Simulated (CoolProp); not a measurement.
A single-stage vapour-compression cycle with the fluid: evaporating at 217.15 K (dew point), condensing at 268.15 K (bubble point), superheat 2 K, subcooling 8 K, compressor efficiency 0.7, no pressure losses. The same conditions are run with several fluids, on thermodynamics alone (safety and materials aside).

The numbers come from the reference Helmholtz-energy equation of state of each fluid (C2F6 (R116): Lemmon 2006; ammonia: Gao 2020; R1123: Akasaka 2020; R1234yf: Lemmon 2022; R410A: Lemmon 2003; CH2F2 (R32): Tillner-Roth 1997) in CoolProp. Blends and air are pseudo-pure fits.

```csv
fluid,cooling COP,pressure ratio,discharge temperature (K),refrigerating effect (kJ/kg),volumetric capacity (kJ/m³)
C2F6 (R116),[?],5.56,278.5,[?],1470
ammonia,2.38,12.6,460.4,1250,333
R1123,2.48,7.09,313.1,165,1020
R1234yf,2.54,9.97,[?],144,244
R410A,2.51,8.55,336.5,[?],[?]
CH2F2 (R32),2.46,8.55,378.2,318,760
```

Problem. Fill in the missing entries.

Solution. 
- C2F6 (R116), cooling COP: 2.09
- C2F6 (R116), refrigerating effect (kJ/kg): 60.9
- R1234yf, discharge temperature (K): 293.9
- R410A, refrigerating effect (kJ/kg): 218
- R410A, volumetric capacity (kJ/m³): 717
